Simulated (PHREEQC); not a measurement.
PHREEQC input (Pitzer model, pitzer.dat):

```
SOLUTION 1
  temp 20
  units mol/kgw
  pH 7 charge
  Br 2.3
  Li 5.6
  S(6) 0.14
  K 0.28
  Cl 3.3
END
```

Output (species under 1e-10 mol/kgw left out):

```
Initial solution 1.

-----------------------------Solution composition------------------------------

	Elements           Molality       Moles

	Br                2.300e+00   2.300e+00
	Cl                3.300e+00   3.300e+00
	K                 2.800e-01   2.800e-01
	Li                5.600e+00   5.600e+00
	S(6)              1.400e-01   1.400e-01

----------------------------Description of solution----------------------------

                                       pH  =   6.459      Charge balance
                                       pe  =   4.000
    Specific Conductance (µS/cm,  20°C)  = 195755
                        Density (g/cm³)  =   1.20126
                               Volume (L)  =   1.13551
                        Activity of water  =   0.686
                 Ionic strength (mol/kgw)  =   6.020e+00
                       Mass of water (kg)  =   1.000e+00
                 Total alkalinity (eq/kg)  =   4.999e-16
                       Temperature (°C)  =  20.00
                  Electrical balance (eq)  =   1.704e-12
 Percent error, 100*(Cat-|An|)/(Cat+|An|)  =   0.00
                               Iterations  =  14
                         Gamma iterations  =   6
                      Osmotic coefficient  =   1.79937
                         Density of water  =   0.99820
                                  Total H  = 1.110124e+02
                                  Total O  = 5.606622e+01

----------------------------Distribution of species----------------------------

                                                    MacInnes  MacInnes
                                MacInnes       Log       Log       Log    mole V
   Species          Molality    Activity  Molality  Activity     Gamma  cm³/mol

   OH-             2.425e-07   1.351e-08    -6.615    -7.869    -1.254      4.41
   H+              2.184e-08   3.476e-07    -7.661    -6.459     1.202      0.00
   H2O             5.551e+01   6.861e-01     1.744    -0.164     0.000     18.05
Br            2.300e+00
   Br-             2.300e+00   1.852e+00     0.362     0.268    -0.094     25.91
Cl            3.300e+00
   Cl-             3.300e+00   1.996e+00     0.519     0.300    -0.218     19.96
K             2.800e-01
   K+              2.800e-01   7.447e-01    -0.553    -0.128     0.425     12.13
Li            5.600e+00
   Li+             5.600e+00   6.912e+01     0.748     1.840     1.091      0.22
S(6)          1.400e-01
   SO4-2           1.400e-01   5.353e-04    -0.854    -3.271    -2.418     25.93
   HSO4-           2.206e-07   1.545e-08    -6.656    -7.811    -1.155     41.67

------------------------------Saturation indices-------------------------------

  Phase               SI** log IAP   log K(293 K,   1 atm)

  Arcanite         -1.58     -3.53   -1.95  K2SO4
  H2O(g)           -1.80     -0.16    1.63  H2O
  Misenite        -51.87    -62.68  -10.81  K8H6(SO4)7
  Sylvite          -0.67      0.17    0.84  KCl

**For a gas, SI = log10(fugacity). Fugacity = pressure * phi / 1 atm.
  For ideal gases, phi = 1.
```

No solid was allowed to form. Rows of some solids may be left out of the saturation table. The pe isn't typed and stays at its default of 4, so the indices of metals, sulfur and redox gases mean little.
